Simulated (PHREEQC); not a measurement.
Part of a PHREEQC output (ion-association model, phreeqc.dat) (species under 1e-09 mol/kgw left out):

```
Initial solution 1.

-----------------------------Solution composition------------------------------

	Elements           Molality       Moles

	N(5)              4.200e-02   4.200e-02
	Pb                2.100e-02   2.100e-02

----------------------------Description of solution----------------------------

                                       pH  =   4.776      Charge balance
                                       pe  =   4.000
    Specific Conductance (µS/cm,  25°C)  = 4142
                        Density (g/cm³)  =   1.00311
                               Volume (L)  =   1.00384
                        Activity of water  =   0.999
                 Ionic strength (mol/kgw)  =   5.479e-02
                       Mass of water (kg)  =   1.000e+00
                 Total alkalinity (eq/kg)  =  -7.932e-14
                       Temperature (°C)  =  25.00
                  Electrical balance (eq)  =  -1.556e-12
 Percent error, 100*(Cat-|An|)/(Cat+|An|)  =  -0.00
                               Iterations  =   7
                                  Total H  = 1.110125e+02
                                  Total O  = 5.563224e+01

----------------------------Distribution of species----------------------------

                                               Log       Log       Log    mole V
   Species          Molality    Activity  Molality  Activity     Gamma  cm³/mol

   H+              1.972e-05   1.676e-05    -4.705    -4.776    -0.071      0.00
   H2O             5.551e+01   9.990e-01     1.744    -0.000     0.000     18.07
N(5)          4.200e-02
   NO3-            3.789e-02   3.031e-02    -1.421    -1.518    -0.097     29.68
   PbNO3+          4.107e-03   3.351e-03    -2.387    -2.475    -0.088     (0)
Pb            2.100e-02
   Pb+2            1.686e-02   7.474e-03    -1.773    -2.126    -0.353    -15.00
   PbNO3+          4.107e-03   3.351e-03    -2.387    -2.475    -0.088     (0)
   PbOH+           1.065e-05   8.686e-06    -4.973    -5.061    -0.088     (0)
   Pb2OH+3         9.070e-06   1.453e-06    -5.042    -5.838    -0.795     (0)

------------------------------Saturation indices-------------------------------

  Phase               SI** log IAP   log K(298 K,   1 atm)

  H2(g)           -17.60    -20.70   -3.10  H2
  H2O(g)           -1.50     -0.00    1.50  H2O
  O2(g)           -48.09    -50.98   -2.89  O2
  Pb(OH)2          -0.73      7.42    8.15  Pb(OH)2

**For a gas, SI = log10(fugacity). Fugacity = pressure * phi / 1 atm.
  For ideal gases, phi = 1.
```

Problem. What share of the N does its main species hold, and what mean charge does dissolved N carry?

Solution. NO3- holds 90 % of the N; over all its species the charge per N is -0.80.

This is a speciation only: nothing precipitates in the calculation. Rows of some solids may be left out of the saturation table. The pe isn't typed and stays at its default of 4, so the indices of metals, sulfur and redox gases mean little. The printed conductance leaves out ions that have no diffusion coefficient in the database.
